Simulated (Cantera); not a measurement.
Standard-state values (1 bar) from the NASA 1993 polynomials, evaluated with Cantera. Values are per mole of reaction as written; species without (g) are pure solids or liquids, kept so even where they would boil at 1 bar.

Question: Between 825 and 1225 K, where is each reaction favourable under standard conditions?
- 6 OH(g) + 2 CrN = Cr₂O₃ + 2 NH₃(g) + 3 O(g)

Answer: 
- 6 OH(g) + 2 CrN = Cr₂O₃ + 2 NH₃(g) + 3 O(g): ΔG° is -288 kJ at 825 K and -193 kJ at 1225 K; it stays negative (K > 1). ΔH° is -480 kJ and ΔS° -235 J/K at 1225 K.
